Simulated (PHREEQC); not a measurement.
FeCl3 is added in steps, without added water, to 1 kg of water holding 0.0028 mol H2SeO3, 0.0083 mol H2SO4 and 0.021 mol NaCl, at 25 °C. No oxygen is let in. CO2 from the air is kept out. Only these solids could form: Goethite, Jarosite-Na, Fe2(SeO3)3, Halite, Mirabilite.

Base run: PHREEQC, ion-association model, wateq4f.dat. Each further column changes one thing. The table gives pH.

```json
[
 {"FeCl3 added (mol)": "0", "base": "1.93", "0.0013 mol/kgw K3PO4 added": "2.02", "0.0064 mol/kgw NaHCO3 added": "2.14", "H2SO4 from 0.0083 to 0.0166 mol/kgw": "1.68", "no solid may form": "1.93"},
 {"FeCl3 added (mol)": "0.002625", "base": "1.75", "0.0013 mol/kgw K3PO4 added": "1.83", "0.0064 mol/kgw NaHCO3 added": "1.89", "H2SO4 from 0.0083 to 0.0166 mol/kgw": "1.57", "no solid may form": "1.90"},
 {"FeCl3 added (mol)": "0.004594", "base": "1.65", "0.0013 mol/kgw K3PO4 added": "1.71", "0.0064 mol/kgw NaHCO3 added": "1.76", "H2SO4 from 0.0083 to 0.0166 mol/kgw": "1.51", "no solid may form": "1.89"},
 {"FeCl3 added (mol)": "0.007219", "base": "1.55", "0.0013 mol/kgw K3PO4 added": "1.60", "0.0064 mol/kgw NaHCO3 added": "1.63", "H2SO4 from 0.0083 to 0.0166 mol/kgw": "1.43", "no solid may form": "1.88"},
 {"FeCl3 added (mol)": "0.009187", "base": "1.48", "0.0013 mol/kgw K3PO4 added": "1.53", "0.0064 mol/kgw NaHCO3 added": "1.55", "H2SO4 from 0.0083 to 0.0166 mol/kgw": "1.39", "no solid may form": "1.87"},
 {"FeCl3 added (mol)": "0.01181", "base": "1.41", "0.0013 mol/kgw K3PO4 added": "1.45", "0.0064 mol/kgw NaHCO3 added": "1.47", "H2SO4 from 0.0083 to 0.0166 mol/kgw": "1.33", "no solid may form": "1.86"},
 {"FeCl3 added (mol)": "0.01378", "base": "1.36", "0.0013 mol/kgw K3PO4 added": "1.40", "0.0064 mol/kgw NaHCO3 added": "1.42", "H2SO4 from 0.0083 to 0.0166 mol/kgw": "1.29", "no solid may form": "1.85"},
 {"FeCl3 added (mol)": "0.01641", "base": "1.31", "0.0013 mol/kgw K3PO4 added": "1.34", "0.0064 mol/kgw NaHCO3 added": "1.35", "H2SO4 from 0.0083 to 0.0166 mol/kgw": "1.25", "no solid may form": "1.85"},
 {"FeCl3 added (mol)": "0.01837", "base": "1.27", "0.0013 mol/kgw K3PO4 added": "1.30", "0.0064 mol/kgw NaHCO3 added": "1.31", "H2SO4 from 0.0083 to 0.0166 mol/kgw": "1.22", "no solid may form": "1.84"},
 {"FeCl3 added (mol)": "0.021", "base": "1.22", "0.0013 mol/kgw K3PO4 added": "1.25", "0.0064 mol/kgw NaHCO3 added": "1.26", "H2SO4 from 0.0083 to 0.0166 mol/kgw": "1.18", "no solid may form": "1.83"}
]
```

 H3PO4, which wateq4f.dat lacks, is added to it with the constant of phreeqc.dat. In at least one series the solution becomes supersaturated in solids that the run did not let form, among them Goethite. Solids allowed in the column '0.0013 mol/kgw K3PO4 added': Goethite, Strengite, Jarosite-K, Jarosite-Na, Fe2(SeO3)3, Halite, Mirabilite. Solids allowed in the column '0.0064 mol/kgw NaHCO3 added': Goethite, Jarosite-Na, Fe2(SeO3)3, Halite, Mirabilite, Nahcolite, Natron.
